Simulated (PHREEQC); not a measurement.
Part of a PHREEQC output (Pitzer model, pitzer.dat) (species under 1e-09 mol/kgw left out):

```
Initial solution 1.

-----------------------------Solution composition------------------------------

	Elements           Molality       Moles

	C(4)              8.800e-01   8.800e-01
	Cl                1.900e-01   1.900e-01
	Na                1.330e+00   1.330e+00

----------------------------Description of solution----------------------------

                                       pH  =   9.132      Charge balance
                                       pe  =   4.000
    Specific Conductance (µS/cm,  20°C)  = 65523
                        Density (g/cm³)  =   1.06627
                               Volume (L)  =   1.02295
                        Activity of water  =   0.967
                 Ionic strength (mol/kgw)  =   1.590e+00
                       Mass of water (kg)  =   1.000e+00
                 Total alkalinity (eq/kg)  =   1.140e+00
                       Total CO2 (mol/kg)  =   8.800e-01
                       Temperature (°C)  =  20.00
                  Electrical balance (eq)  =   9.077e-10
 Percent error, 100*(Cat-|An|)/(Cat+|An|)  =   0.00
                               Iterations  =  13
                         Gamma iterations  =   4
                      Osmotic coefficient  =   0.77908
                         Density of water  =   0.99820
                                  Total H  = 1.116317e+02
                                  Total O  = 5.814583e+01

----------------------------Distribution of species----------------------------

                                                    MacInnes  MacInnes
                                MacInnes       Log       Log       Log    mole V
   Species          Molality    Activity  Molality  Activity     Gamma  cm³/mol

   OH-             1.518e-05   8.960e-06    -4.819    -5.048    -0.229     -1.49
   H+              1.457e-09   7.387e-10    -8.837    -9.132    -0.295      0.00
   H2O             5.551e+01   9.669e-01     1.744    -0.015     0.000     18.05
C(4)          8.800e-01
   HCO3-           6.192e-01   2.799e-01    -0.208    -0.553    -0.345     28.27
   CO3-2           2.604e-01   1.558e-02    -0.584    -1.808    -1.223      1.27
   CO2             4.019e-04   5.030e-04    -3.396    -3.298     0.097     34.19
Cl            1.900e-01
   Cl-             1.900e-01   1.099e-01    -0.721    -0.959    -0.238     18.98
Na            1.330e+00
   Na+             1.330e+00   7.542e-01     0.124    -0.122    -0.246     -0.23

------------------------------Saturation indices-------------------------------

  Phase               SI** log IAP   log K(293 K,   1 atm)

  CO2(g)           -1.89     -3.30   -1.41  CO2
  H2O(g)           -1.65     -0.01    1.63  H2O
  Halite           -2.65     -1.08    1.57  NaCl
  Nahcolite        -0.32    -11.06  -10.74  NaHCO3
  Natron           -1.37     -2.20   -0.82  Na2CO3:10H2O
  Trona            -1.76    -13.14  -11.38  Na3H(CO3)2:2H2O

**For a gas, SI = log10(fugacity). Fugacity = pressure * phi / 1 atm.
  For ideal gases, phi = 1.
```

### Question
What share of the C does its main species hold, and what mean charge does dissolved C carry?

### Answer
HCO3- holds 70 % of the C; over all its species the charge per C is -1.30.

This is a speciation only: nothing precipitates in the calculation. Complexes and solids missing from the database can't appear. In brines, pH and single-ion activities rest on the MacInnes convention. Rows of some solids may be left out of the saturation table. The pe isn't typed and stays at its default of 4, so the indices of metals, sulfur and redox gases mean little.
